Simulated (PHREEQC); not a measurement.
# Sulfide liquor: speciation

Make-up at 25 °C: 0.0138 mol/kgw NaHS, 0.0114 mol/kgw NaCl and 0.00152 mol/kgw NaAsO2. Closed to the air; pH follows from the charge balance.

Equilibrium calculation in PHREEQC: ion-association model, wateq4f.dat.

- pH: 11.25
- ionic strength: 0.0271 mol/kgw
- total alkalinity: 15.3 meq/kg

```tsv
species	molality	activity	log γ
Na+	0.0267	0.0229	-0.067
Cl-	0.0114	0.00970	-0.070
HS-	0.0110	0.00933	-0.071
OH-	0.00209	0.00178	-0.071
AsS(OH)(HS)-	0.00123	0.00105	-0.066
S-2	0.000368	0.000200	-0.264
H2AsO3-	0.000290	0.000248	-0.068
H3AsO3	1.96e-6	1.97e-6	0.003
H2S	4.56e-7	4.59e-7	0.003
HAsO3-2	1.64e-7	8.78e-8	-0.272
```

Precipitation was switched off in this run. The polysulfide entries of wateq4f.dat were taken out for this run.
